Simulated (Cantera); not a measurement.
Predominance diagram of V at 577 °C against the partial pressures of O2 and N2 (log10, bar). Source: NASA polynomial tables (part measured, part estimated), evaluated in Cantera. Candidates: V(s), VN(s), VO(s), V2O3(s), V2O4(s), V2O5(s). Only these pure phases compete in this equilibrium. VN, VO: taken at fixed stoichiometry. Not in the tables: V3O5 to V6O13, V2N.

```
log p(N2) \ log p(O2)
        columns: -42, -39, -36, -33, -30, -27, -24, -21, -18, -15, -12, -9, -6, -3, 0
      0  A A A A A B B B B C C C C D D
   -1.5  A A A A B B B B B C C C C D D
   -3.1  A A A A B B B B B C C C C D D
   -4.6  A A A A B B B B B C C C C D D
   -6.2  A A A B B B B B B C C C C D D
   -7.7  A A A B B B B B B C C C C D D
   -9.2  A A A B B B B B B C C C C D D
  -10.8  A A E B B B B B B C C C C D D
  -12.3  A A E B B B B B B C C C C D D
  -13.8  A E E B B B B B B C C C C D D
  -15.4  A E E B B B B B B C C C C D D
  -16.9  E E E B B B B B B C C C C D D
  -18.5  E E E B B B B B B C C C C D D
    -20  E E E B B B B B B C C C C D D
```

A: VN(s); B: V2O3(s); C: V2O4(s); D: V2O5(s); E: VO(s).
